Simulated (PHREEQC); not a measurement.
Solution (75 °C): 0.55 mol NaHSO4 and 0.2 mol KOH per kg of water. Closed to the air; pH follows from the charge balance.

Model: ion-association model, wateq4f.dat, run in PHREEQC.

```
quantity                  before  after
------------------------  ------  -----
pH                          1.54  12.35
ionic strength (mol/kgw)   0.816  0.750
K+ (mol/kgw)               0.159  0.200
```

Q: Which change was made?
A) NaHSO4 replaced by NaOH at the same molality
B) NaHSO4 left out
C) 0.019 mol/kgw NaAsO2 added
D) KOH from 0.2 to 0.3 mol/kgw

A: A, NaHSO4 replaced by NaOH at the same molality

No solid was allowed to form. The ionic strength passes 0.7 mol/kgw, the rough limit of the ion-association models, in every such run. Constants without temperature data keep their 25 °C values here.
